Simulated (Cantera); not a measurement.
## Adiabatic ignition

An adiabatic, constant-volume homogeneous reactor starts with 3.01 % C2H4, 6.63 % O2, 90.4 % N2, equivalence ratio 1.4, at 1248 K and 0.380 bar.

Detailed kinetics in Cantera: GRI-Mech 3.0 (53 species, 325 reactions). GRI-Mech 3.0 was tuned for natural gas; its chemistry of ethylene as a main component is partial and can be far from experiment.

```
t (s)     T (K)  P (bar)  x C2H4      x O2     x HO2   x C2H6    x CO2
--------  -----  -------  ------  --------  --------  -------  -------
7.00e-6    1248    0.380  0.0301    0.0663  1.07e-12   <1e-12   <1e-12
1.62e-5    1248    0.380  0.0301    0.0663  5.29e-12   <1e-12   <1e-12
3.74e-5    1248    0.380  0.0301    0.0663  3.28e-11   <1e-12   <1e-12
8.64e-5    1248    0.380  0.0301    0.0663  3.31e-10   <1e-12   <1e-12
0.000200   1248    0.380  0.0301    0.0663   1.50e-8   <1e-12   <1e-12
0.000461   1249    0.380  0.0299    0.0661   6.40e-5  3.52e-7  3.41e-7
0.00107    1979    0.625  <1e-12   0.00256   3.20e-7   <1e-12   0.0221
0.00246    2077    0.652  <1e-12   0.00118   1.55e-7   <1e-12   0.0233
0.00569    2137    0.668  <1e-12  0.000347   5.15e-8   <1e-12   0.0241
0.0131     2164    0.676  <1e-12   7.81e-5   1.26e-8   <1e-12   0.0243
0.0304     2172    0.678  <1e-12   2.50e-5   4.08e-9   <1e-12   0.0243
0.0702     2174    0.678  <1e-12   1.87e-5   3.05e-9   <1e-12   0.0243
0.162      2174    0.678  <1e-12   1.86e-5   3.03e-9   <1e-12   0.0243
0.375      2174    0.678  <1e-12   1.86e-5   3.02e-9   <1e-12   0.0243
0.866      2174    0.678  <1e-12   1.86e-5   3.02e-9   <1e-12   0.0243
2.00       2174    0.678  <1e-12   1.86e-5   3.02e-9   <1e-12   0.0243
```
x: mole fraction; the columns are a selection and need not sum to one.

time of steepest temperature rise: 0.656 ms
temperature at 2.00 s: 2174 K
equilibrium temperature: 2174 K
x(C2H4) at 2.00 s: <1e-12 (gas-phase equilibrium <1e-12)
x(O2) at 2.00 s: 1.86e-5 (gas-phase equilibrium 1.86e-5)
x(HO2) at 2.00 s: 3.02e-9 (gas-phase equilibrium 3.02e-9)
